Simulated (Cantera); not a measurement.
## Dilute partial oxidation

An isothermal, constant-pressure homogeneous reactor starts with 1.95 % C2H6, 5.11 % O2, 92.9 % N2, equivalence ratio 1.3, at 975 K and 0.592 atm.

Computed with Cantera and GRI-Mech 3.0 (53 species, 325 reactions). Below about 1000 K GRI-Mech 3.0 lacks low-temperature oxidation paths. The temperature is held fixed by assumption; the heat of reaction is taken as removed at once.

```csv
t (s),x C2H6,x O2,x CH2,x C2H,x N2O,x NO
6.00e-6,0.0195,0.0511,<1e-12,<1e-12,<1e-12,<1e-12
2.51e-5,0.0195,0.0511,<1e-12,<1e-12,<1e-12,<1e-12
0.000105,0.0195,0.0511,<1e-12,<1e-12,<1e-12,<1e-12
0.000441,0.0195,0.0511,<1e-12,<1e-12,<1e-12,<1e-12
0.00185,0.0195,0.0511,<1e-12,<1e-12,<1e-12,<1e-12
0.00775,0.0195,0.0511,<1e-12,<1e-12,<1e-12,<1e-12
0.0325,0.0195,0.0511,<1e-12,<1e-12,<1e-12,<1e-12
0.136,0.0195,0.0511,<1e-12,<1e-12,6.53e-12,<1e-12
0.570,0.0195,0.0511,<1e-12,<1e-12,8.15e-11,<1e-12
2.39,0.0170,0.0498,<1e-12,<1e-12,1.16e-9,<1e-12
10.0,1.81e-6,0.000233,1.40e-12,<1e-12,5.30e-9,5.32e-11
```
x: mole fraction; the columns are a selection and need not sum to one.

Equilibrium at this temperature and pressure: C2H6 <1e-12, O2 <1e-12, CH2 <1e-12, C2H <1e-12, N2O <1e-12, NO <1e-12 (gas phase only).
